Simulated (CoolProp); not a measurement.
The fluid at 369.19 K and 0.0735 MPa is throttled through a valve to 0.0329 MPa with no heat exchange. The same conditions are run with several fluids, on thermodynamics alone (safety and materials aside).

Model: reference Helmholtz-energy equation of state of each fluid (cyclohexane: Zhou 2014; n-perfluoropentane: Gao 2022; vinyl chloride: Thol 2022; diethyl ether: Thol 2014; C2F6 (R116): Lemmon 2006), in CoolProp.

Problem. Rank cyclohexane, n-perfluoropentane, vinyl chloride, diethyl ether, C2F6 (R116) by temperature change (K), highest first.

Solution. C2F6 (R116) (-0.2), n-perfluoropentane (-0.4), vinyl chloride (-0.6), diethyl ether (-0.7), cyclohexane (-1.0)

| fluid | final density (kg/m³) |
|---|---|
| cyclohexane | 0.914 |
| n-perfluoropentane | 3.12 |
| vinyl chloride | 0.673 |
| diethyl ether | 0.802 |
| C2F6 (R116) | 1.48 |
